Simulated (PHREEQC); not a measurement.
Make-up at 15 °C: 0.13 mol/kgw MgCl2, 0.073 mol/kgw NaHCO3 and 3.3e-05 mol/kgw H4SiO4. Closed to the air; pH follows from the charge balance.

All values are PHREEQC results (ion-association model, phreeqc.dat), not measurements.

**Question.** Give the saturation index SI = log(IAP/K) of Quartz (SiO2), SiO2(a) (SiO2), before anything precipitates. Which could form?

**Answer.** Quartz -0.30; SiO2(a) -1.64. All of them are undersaturated. (pH 7.67.)
